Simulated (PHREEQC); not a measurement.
**Acid rinse or clean**

Make-up at 25 °C: 0.072 mol H2SO4, 0.12 mol NaCl and 0.00052 mol MnSO4 per kg of water. Closed to the air; pH follows from the charge balance.

The numbers come from PHREEQC with the ion-association model, wateq4f.dat.

Task: Give the saturation index SI = log(IAP/K) of Mirabilite (Na2SO4:10H2O), Halite (NaCl), before anything precipitates. Which could form?

Result: Mirabilite -3.34; Halite -3.72. All of them are undersaturated. (pH 1.13.)

A positive SI says that a solid can form, not how fast.
